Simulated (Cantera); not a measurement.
# Thermodynamics of carbon deposition, reforming and gasification, feed C₂H₄ + O₂ + N₂

Charge: 1 mol C₂H₄, a varied amount of O₂, 0.26 mol N₂, held at 2975 K and 0.113 Torr.

These are equilibrium values from Cantera (NASA tables, ideal gas, pure condensed phases), not measurements of a reactor. Candidate condensed phases: C, C₆H₆, C₇H₈, C₈H₁₈, H₂O; 136 gas species. Rates play no part.

From 0.046 mol O₂ to 1.8 mol O₂ nothing is condensed. The main C-bearing gas is C₃ at 0.046 mol O₂ and CO at 1.8 mol O₂.

```json
[
 {"n(O₂) (mol)": "0.046", "x H": "0.739", "x CO": "0.0172", "x O": "1.93e-9", "x C": "0.0931", "x C₃": "0.0683", "x N₂": "0.0400", "x C₂": "0.0197", "x CN": "0.0161"},
 {"n(O₂) (mol)": "0.062", "x H": "0.737", "x CO": "0.0231", "x O": "2.61e-9", "x C": "0.0923", "x C₃": "0.0664", "x N₂": "0.0399", "x C₂": "0.0194", "x CN": "0.0160"},
 {"n(O₂) (mol)": "0.085", "x H": "0.733", "x CO": "0.0316", "x O": "3.61e-9", "x C": "0.0910", "x C₃": "0.0639", "x N₂": "0.0398", "x C₂": "0.0188", "x CN": "0.0157"},
 {"n(O₂) (mol)": "0.12", "x H": "0.728", "x CO": "0.0442", "x O": "5.17e-9", "x C": "0.0892", "x C₃": "0.0600", "x N₂": "0.0396", "x C₂": "0.0181", "x CN": "0.0154"},
 {"n(O₂) (mol)": "0.16", "x H": "0.721", "x CO": "0.0584", "x O": "7.00e-9", "x C": "0.0870", "x C₃": "0.0557", "x N₂": "0.0394", "x C₂": "0.0172", "x CN": "0.0150"},
 {"n(O₂) (mol)": "0.21", "x H": "0.714", "x CO": "0.0759", "x O": "9.39e-9", "x C": "0.0842", "x C₃": "0.0505", "x N₂": "0.0392", "x C₂": "0.0161", "x CN": "0.0144"},
 {"n(O₂) (mol)": "0.29", "x H": "0.703", "x CO": "0.103", "x O": "1.35e-8", "x C": "0.0796", "x C₃": "0.0426", "x N₂": "0.0389", "x C₂": "0.0144", "x CN": "0.0136"},
 {"n(O₂) (mol)": "0.39", "x H": "0.689", "x CO": "0.136", "x O": "1.93e-8", "x C": "0.0733", "x C₃": "0.0334", "x N₂": "0.0386", "x C₂": "0.0122", "x CN": "0.0125"},
 {"n(O₂) (mol)": "0.54", "x H": "0.671", "x CO": "0.183", "x O": "3.04e-8", "x C": "0.0628", "x C₃": "0.0210", "x N₂": "0.0384", "x C₂": "0.00898", "x CN": "0.0107"},
 {"n(O₂) (mol)": "0.73", "x H": "0.651", "x CO": "0.240", "x O": "5.45e-8", "x C": "0.0459", "x C₃": "0.00820", "x N₂": "0.0385", "x C₂": "0.00480", "x CN": "0.00781"},
 {"n(O₂) (mol)": "0.99", "x H": "0.635", "x CO": "0.317", "x O": "1.24e-6", "x C": "0.00267", "x C₃": "1.61e-6", "x N₂": "0.0413", "x C₂": "1.62e-5", "x CN": "0.000470"},
 {"n(O₂) (mol)": "1.3", "x H": "0.580", "x CO": "0.292", "x O": "0.0866", "x C": "3.52e-8", "x C₃": "<1e-12", "x N₂": "0.0378", "x C₂": "<1e-12", "x CN": "5.92e-9"},
 {"n(O₂) (mol)": "1.8", "x H": "0.506", "x CO": "0.255", "x O": "0.201", "x C": "1.32e-8", "x C₃": "<1e-12", "x N₂": "0.0329", "x C₂": "<1e-12", "x CN": "2.07e-9"}
]
```
x: gas mole fraction; nothing condenses.
